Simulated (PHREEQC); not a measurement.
Part of a PHREEQC output (ion-association model, wateq4f.dat) (species under 1e-09 mol/kgw left out):

```
Initial solution 1.

-----------------------------Solution composition------------------------------

	Elements           Molality       Moles

	As(3)             1.400e-03   1.400e-03
	S(6)              9.100e-05   9.100e-05
	Zn                9.100e-05   9.100e-05

----------------------------Description of solution----------------------------

                                       pH  =   5.983      Charge balance
                                       pe  =   4.000
                        Activity of water  =   1.000
                 Ionic strength (mol/kgw)  =   3.586e-04
                       Mass of water (kg)  =   1.000e+00
                 Total alkalinity (eq/kg)  =  -1.910e-15
                       Temperature (°C)  =  25.00
                  Electrical balance (eq)  =   8.641e-17
 Percent error, 100*(Cat-|An|)/(Cat+|An|)  =   0.00
                               Iterations  =   5
                                  Total H  = 1.110166e+02
                                  Total O  = 5.551078e+01

----------------------------Distribution of species----------------------------

                                               Log       Log       Log    mole V
   Species          Molality    Activity  Molality  Activity     Gamma  cm³/mol

   H+              1.063e-06   1.041e-06    -5.973    -5.983    -0.009      0.00
   OH-             9.828e-09   9.616e-09    -8.008    -8.017    -0.009     (0)
   H2O             5.551e+01   1.000e+00     1.744    -0.000     0.000     18.07
As(3)         1.400e-03
   H3AsO3          1.399e-03   1.399e-03    -2.854    -2.854     0.000     (0)
   H2AsO3-         9.724e-07   9.515e-07    -6.012    -6.022    -0.009     (0)
S(6)          9.100e-05
   SO4-2           8.941e-05   8.202e-05    -4.049    -4.086    -0.037     (0)
   ZnSO4           1.576e-06   1.576e-06    -5.802    -5.802     0.000     (0)
   HSO4-           8.483e-09   8.301e-09    -8.071    -8.081    -0.009     (0)
   Zn(SO4)2-2      1.146e-09   1.051e-09    -8.941    -8.978    -0.038     (0)
Zn            9.100e-05
   Zn+2            8.933e-05   8.199e-05    -4.049    -4.086    -0.037     (0)
   ZnSO4           1.576e-06   1.576e-06    -5.802    -5.802     0.000     (0)
   ZnOH+           8.825e-08   8.636e-08    -7.054    -7.064    -0.009     (0)
   Zn(SO4)2-2      1.146e-09   1.051e-09    -8.941    -8.978    -0.038     (0)

------------------------------Saturation indices-------------------------------

  Phase               SI** log IAP   log K(298 K,   1 atm)

  Arsenolite       -4.33     -5.71   -1.38  As2O3
  As_native       -20.27    -32.80  -12.53  As
  Bianchite        -6.41     -8.17   -1.76  ZnSO4:6H2O
  Claudetite       -4.37     -5.71   -1.34  As2O3
  Goslarite        -6.21     -8.17   -1.96  ZnSO4:7H2O
  H2(g)           -19.97    -23.12   -3.15  H2
  H2O(g)           -1.51     -0.00    1.51  H2O
  O2(g)           -43.26    -46.15   -2.89  O2
  Zincite(c)       -3.26      7.88   11.14  ZnO
  Zincosite       -11.18     -8.17    3.01  ZnSO4
  Zn(OH)2-a        -4.57      7.88   12.45  Zn(OH)2
  Zn(OH)2-b        -3.87      7.88   11.75  Zn(OH)2
  Zn(OH)2-c        -4.32      7.88   12.20  Zn(OH)2
  Zn(OH)2-e        -3.62      7.88   11.50  Zn(OH)2
  Zn(OH)2-g        -3.83      7.88   11.71  Zn(OH)2
  Zn2(OH)2SO4      -7.79     -0.29    7.50  Zn2(OH)2SO4
  Zn3O(SO4)2      -27.49     -8.47   19.02  ZnO:2ZnSO4
  Zn4(OH)6SO4     -12.94     15.46   28.40  Zn4(OH)6SO4
  ZnMetal         -37.84    -12.09   25.76  Zn
  ZnO(a)           -3.43      7.88   11.31  ZnO
  ZnSO4:H2O        -7.60     -8.17   -0.57  ZnSO4:H2O

**For a gas, SI = log10(fugacity). Fugacity = pressure * phi / 1 atm.
  For ideal gases, phi = 1.
```

Task: What share of the Zn does its main species hold, and what mean charge does dissolved Zn carry?

Result: Zn+2 holds 98 % of the Zn; over all its species the charge per Zn is 1.96.

No solid was allowed to form. Rows of some solids may be left out of the saturation table. The pe isn't typed and stays at its default of 4, so the indices of metals, sulfur and redox gases mean little.
